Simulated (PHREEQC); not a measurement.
Brine

Make-up at 25 °C: 1.3 mol/kgw LiBr, 0.4 mol/kgw K2SO4 and 3.2e-05 mol/kgw H4SiO4. Closed to the air; pH follows from the charge balance.

All values are PHREEQC results (Pitzer model, pitzer.dat), not measurements.

Give the saturation index SI = log(IAP/K) of Arcanite (K2SO4), SiO2(a) (SiO2), before anything precipitates. Which could form?

Arcanite -0.53; SiO2(a) -1.63. All of them are undersaturated. (pH 7.01.)

In brines, pH and single-ion activities rest on the MacInnes convention.

A positive SI says that a solid can form, not how fast.
